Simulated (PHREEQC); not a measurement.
# Arsenic or selenium liquor

Consider water at 7.5 °C with 1.2 mmol/kgw H3AsO3, 1.4 mmol/kgw H3PO4 and 100 mmol/kgw CaCl2. Closed to the air; pH follows from the charge balance.

Equilibrium calculation in PHREEQC: ion-association model, wateq4f.dat.

Each row changes one thing in this solution. This is a speciation only: nothing precipitates in the calculation.

| case | pH | H4AsO3+ (mol/kgw) | H2AsO3- (mol/kgw) | SI of Arsenolite (As2O3) | SI of Portlandite (Ca(OH)2) |
|---|---|---|---|---|---|
| as made | 2.98 | 8.98e-7 | 5.89e-10 | -4.07 | -19.79 |
| H3AsO3 replaced by NaAsO2 at the same molality | … | 1.30e-7 | 4.07e-9 | -4.07 | -18.11 |
| diluted 10-fold with water | 3.92 | … | 4.12e-10 | -6.13 | … |
| H3PO4 left out | 6.15 | 6.03e-10 | 8.77e-7 | -4.07 | … |
| diluted 5-fold with water | 3.63 | … | 4.52e-10 | -5.52 | -18.99 |

Question: What belongs in the gaps?

Answer: 
- H3AsO3 replaced by NaAsO2 at the same molality, pH: 3.82
- diluted 10-fold with water, H4AsO3+ (mol/kgw): 8.53e-9
- diluted 10-fold with water, SI of Portlandite (Ca(OH)2): -18.65
- H3PO4 left out, SI of Portlandite (Ca(OH)2): -13.44
- diluted 5-fold with water, H4AsO3+ (mol/kgw): 3.46e-8

Species that the database lacks are ignored. H3PO4, which wateq4f.dat lacks, is added to it with the constant of phreeqc.dat. At this temperature some constants are extrapolated from 25 °C, and those without enthalpy data are left unchanged.
